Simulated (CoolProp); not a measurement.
A single-stage vapour-compression cycle with the fluid: evaporating at 300.15 K (dew point), condensing at 349.15 K (bubble point), superheat 0 K, subcooling 5 K, compressor efficiency 0.65, no pressure losses. The same conditions are run with several fluids, on thermodynamics alone (safety and materials aside).

Computed with CoolProp (reference Helmholtz-energy equation of state of each fluid (cyclopropane: Polt 1992; R1234yf: Lemmon 2022; R114: Platzer 1990; chlorine: Thol 2021; the fluoroketone C6F12O (FK-5-1-12): McLinden 2015; trans-2-butene: Lemmon 2005)). The equations of Platzer and Polt are older, rougher fits.

| fluid | cooling COP | pressure ratio | discharge temperature (K) | refrigerating effect (kJ/kg) | volumetric capacity (kJ/m³) |
|---|---|---|---|---|---|
| cyclopropane | 3.18 | 3.06 | 375.2 | 291 | 4340 |
| R1234yf | 2.54 | 3.21 | 355.4 | 76.6 | 3070 |
| R114 | 3.05 | 3.72 | 349.1 | 81.6 | 1380 |
| chlorine | 3.27 | 3.06 | 432.1 | 200 | 5240 |
| the fluoroketone C6F12O (FK-5-1-12) | 2.58 | 5.39 | 349.1 | 44.8 | 259 |
| trans-2-butene | 3.26 | 3.65 | 359.9 | 271 | 1640 |

The compression ends wet for: R114; the fluoroketone C6F12O (FK-5-1-12).
